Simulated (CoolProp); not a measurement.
A single-stage vapour-compression cycle with the fluid: evaporating at 224.15 K (dew point), condensing at 256.15 K (bubble point), superheat 8 K, subcooling 0 K, compressor efficiency 0.85, no pressure losses. The same conditions are run with several fluids, on thermodynamics alone (safety and materials aside).

Values from CoolProp's reference Helmholtz-energy equation of state of each fluid (R124: de Vries 1995; vinyl chloride: Thol 2022; propane: Lemmon 2009; sulfur dioxide: Gao 2016; isobutane: Bücker 2006; R1123: Akasaka 2020).

**Question.** Rank R124, vinyl chloride, propane, sulfur dioxide, isobutane, R1123 by cooling COP, highest first.

**Answer.** isobutane (5.33), R124 (5.30), propane (5.26), vinyl chloride (5.23), R1123 (5.09), sulfur dioxide (5.01)

| fluid | pressure ratio | discharge temperature (K) | refrigerating effect (kJ/kg) | volumetric capacity (kJ/m³) |
|---|---|---|---|---|
| R124 | 5.18 | 277.8 | 154 | 174 |
| vinyl chloride | 4.87 | 314.3 | 342 | 204 |
| propane | 3.68 | 282.9 | 371 | 643 |
| sulfur dioxide | 5.95 | 356.2 | 384 | 158 |
| isobutane | 4.62 | 277.1 | 339 | 183 |
| R1123 | 3.48 | 284.1 | 179 | 1470 |
